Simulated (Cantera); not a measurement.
Charge: 1 mol SiC, 0.012 mol CO2, 310 mol N2, equilibrated at 1000 Pa.

Equilibrium computed with Cantera from the NASA thermochemical tables; the gas is ideal and each condensed phase is pure. Candidate condensed phases: C, Si, SiC, SiO2, Si2N2O, Si3N4; 34 gas species. N2 is the only nitrogen source here; it is nearly inert below about 1500 K, so the nitride shown seldom forms there in practice. Mutual solubility and eutectic melting of coexisting phases are not modelled. Kinetics and transport are ignored.

x: gas mole fraction; n: condensed amount in mol.

```tsv
T (K)	x N2	x CO	x SiO	x Si	x SiN	x Si2N	x Si2C	n C(graphite)	n Si2N2O(s)	n Si3N4(s)	n SiC(s)
975	1.00	1.27e-9	<1e-12	<1e-12	<1e-12	<1e-12	<1e-12	1.01	0.0240	0.317	0
1050	1.00	2.36e-8	<1e-12	<1e-12	<1e-12	<1e-12	<1e-12	1.01	0.0240	0.317	0
1125	1.00	___	___	<1e-12	<1e-12	<1e-12	<1e-12	1.01	0.0239	0.317	0
1200	1.000	2.67e-6	1.29e-10	<1e-12	<1e-12	<1e-12	<1e-12	1.01	0.0232	0.318	0
1275	1.000	1.85e-5	3.98e-9	1.67e-12	<1e-12	<1e-12	<1e-12	1.01	0.0183	0.321	0
1350	1.000	7.75e-5	6.26e-8	6.29e-11	1.64e-11	<1e-12	<1e-12	0.988	0	0.333	0
1425	1.000	7.70e-5	3.79e-7	1.61e-9	2.90e-10	3.96e-12	1.32e-12	0	0	0.00392	0.988
1500	1.000	7.52e-5	2.21e-6	2.97e-8	3.82e-9	1.62e-10	4.52e-11	0	0	0.00354	0.989
1575	1.000	6.75e-5	9.95e-6	4.13e-7	3.91e-8	4.60e-9	1.10e-9	0	0	0.00190	0.991
1650	1.000	5.98e-5	___	___	2.21e-7	___	___	0	0	0	0.993
1725	1.000	6.43e-5	1.31e-5	1.16e-5	6.46e-7	1.29e-7	8.10e-8	0	0	0	0.992
```

Task: What belongs in the gaps?

Result: 
- 1650, x SiO: 1.77e-5
- 1650, x Si: 3.07e-6
- 1650, x Si2N: 4.46e-8
- 1650, x Si2C: 1.36e-8
- 1125, x CO: 2.94e-7
- 1125, x SiO: 2.60e-12
